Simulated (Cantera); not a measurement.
A Cantera script and what it prints.

```python
import numpy as np
import cantera as ct

gas_names = """
    F FO FO2 F2 F2O FS2F,fluorodisu H HF HNO HNO2 HNO3 HOF HO2 HSO3F H2 H2F2 H2O H2O2 H2S H2SO4 H3F3
    H4F4 H5F5 H6F6 H7F7 N NF NF2 NF3 NH NH2 NH3 NH2OH NO NO2 NO3 N2 N2H2 N2H4 N2O O OH O2 O3 S SF SF2
    SF3 SF4 SF5 SF6 SH SN SO SOF2 SO2 SO2F2 SO3 S2 S2F2,thiothiony S2O S8
""".split()
cond_names = """
    H2O(s) H2O(L) H2SO4(L) S(cr1) S(cr2) S(L)
""".split()


def load(file, names, dense=False):
    # The tables refer to 1 bar. Condensed volumes are neglected.
    table = {s.name: s for s in ct.Species.list_from_file(file)}
    out = []
    for n in names:
        d = dict(table[n].input_data)
        d["thermo"] = dict(d["thermo"], **{"reference-pressure": 1e5})
        if dense:
            d["equation-of-state"] = {"model": "constant-volume", "density": "1e6 g/cm^3"}
        out.append(ct.Species.from_dict(d))
    return out


gas = ct.Solution(thermo="ideal-gas", species=load("nasa_gas.yaml", gas_names))
cond = {s.name: ct.Solution(thermo="fixed-stoichiometry", species=[s], name=s.name)
        for s in load("nasa_condensed.yaml", cond_names, dense=True)}
atoms = {
    'NF3': {'N': 1, 'F': 3},
    'SO2': {'S': 1, 'O': 2},
    'H2': {'H': 2},
}
top_T = {}  # K; cautious upper limits of use, not melting points


def equilibrate(T, P, feed):
    n = {}
    for name, mol in feed.items():
        for a, k in atoms[name].items():
            n[a] = n.get(a, 0.0) + k * mol
    gas.TPX = T, P, n
    mass = sum(n.values()) * gas.mean_molecular_weight
    gas.equilibrate("TP")
    valid = [c for c in cond.values() if c.min_temp <= T <= top_T.get(c.name, c.max_temp)]
    mix = ct.Mixture([(gas, mass / gas.mean_molecular_weight)] + [(c, 0.0) for c in valid])
    mix.T, mix.P = T, P
    mix.equilibrate("TP", solver="vcs", rtol=1e-11, max_steps=5000)
    return mix


results = []
feed = {'NF3': 1, 'SO2': 0.0064, 'H2': 0.11}  # mol
T = 2225  # K
P = 10000  # Pa
mix = equilibrate(T, P, feed)
results.append((T, P, feed, dict(zip(mix.species_names, mix.species_moles))))
print(gas.report(threshold=0.001))
for i in range(1, mix.n_phases):
    print(f"{mix.phase(i).name:16s} {mix.phase_moles(i):12.5e} mol")
```

Result:

```
       temperature   2225 K
          pressure   10000 Pa
           density   0.011055 kg/m^3
  mean mol. weight   20.451 kg/kmol
   phase of matter   gas

                          1 kg             1 kmol
                     ---------------   ---------------
          enthalpy        4.4492e+06        9.0989e+07  J
   internal energy        3.5446e+06         7.249e+07  J
           entropy             11586        2.3694e+05  J/K
    Gibbs function       -2.1329e+07       -4.3619e+08  J
 heat capacity c_p            1175.7             24043  J/K
 heat capacity c_v            769.11             15729  J/K

                      mass frac. Y      mole frac. X     chem. pot. / RT
                     ---------------   ---------------   ---------------
                 F           0.73529            0.7915           -20.344
                HF          0.061443          0.062807           -44.805
                N2           0.19533           0.14259           -31.556
     [  +59 minor]         0.0079368         0.0031006

S(L)              0.00000e+00 mol
```

These are equilibrium values from Cantera (NASA tables, ideal gas, pure condensed phases), not measurements of a reactor. The tables' values for SOF2, SF3 are old estimates; treat these amounts as uncertain.
